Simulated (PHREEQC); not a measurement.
0.35 mol of Quartz (SiO2) reacts with 1 kg of water at 25 °C by the database's rate law, with 66 m² per mol, salt factor 1. Oxygen alone is held at its pressure in air (log pO2 = -0.68). CO2 from the air is kept out. Precipitation was switched off in this run.

The numbers come from PHREEQC with the ion-association model, phreeqc.dat.

```json
[
 {"time (s)": "100000", "pH": "7.00", "dissolved Si (mol/kgw)": "4.69e-8", "SI of Quartz": "-3.35"},
 {"time (s)": "158000", "pH": "7.00", "dissolved Si (mol/kgw)": "7.41e-8", "SI of Quartz": "-3.15"},
 {"time (s)": "251000", "pH": "7.00", "dissolved Si (mol/kgw)": "1.18e-7", "SI of Quartz": "-2.95"},
 {"time (s)": "398000", "pH": "7.00", "dissolved Si (mol/kgw)": "1.87e-7", "SI of Quartz": "-2.75"},
 {"time (s)": "631000", "pH": "7.00", "dissolved Si (mol/kgw)": "2.96e-7", "SI of Quartz": "-2.55"},
 {"time (s)": "1000000", "pH": "7.00", "dissolved Si (mol/kgw)": "4.68e-7", "SI of Quartz": "-2.35"},
 {"time (s)": "1580000", "pH": "7.00", "dissolved Si (mol/kgw)": "7.39e-7", "SI of Quartz": "-2.15"},
 {"time (s)": "2510000", "pH": "6.99", "dissolved Si (mol/kgw)": "1.17e-6", "SI of Quartz": "-1.95"},
 {"time (s)": "3980000", "pH": "6.99", "dissolved Si (mol/kgw)": "1.85e-6", "SI of Quartz": "-1.75"},
 {"time (s)": "6310000", "pH": "6.99", "dissolved Si (mol/kgw)": "2.92e-6", "SI of Quartz": "-1.56"},
 {"time (s)": "1.00e7", "pH": "6.98", "dissolved Si (mol/kgw)": "4.59e-6", "SI of Quartz": "-1.36"},
 {"time (s)": "1.58e7", "pH": "6.98", "dissolved Si (mol/kgw)": "7.16e-6", "SI of Quartz": "-1.17"},
 {"time (s)": "2.51e7", "pH": "6.96", "dissolved Si (mol/kgw)": "1.11e-5", "SI of Quartz": "-0.97"},
 {"time (s)": "3.98e7", "pH": "6.95", "dissolved Si (mol/kgw)": "1.71e-5", "SI of Quartz": "-0.79"},
 {"time (s)": "6.31e7", "pH": "6.93", "dissolved Si (mol/kgw)": "2.58e-5", "SI of Quartz": "-0.61"},
 {"time (s)": "1.00e8", "pH": "6.90", "dissolved Si (mol/kgw)": "3.78e-5", "SI of Quartz": "-0.44"}
]
```
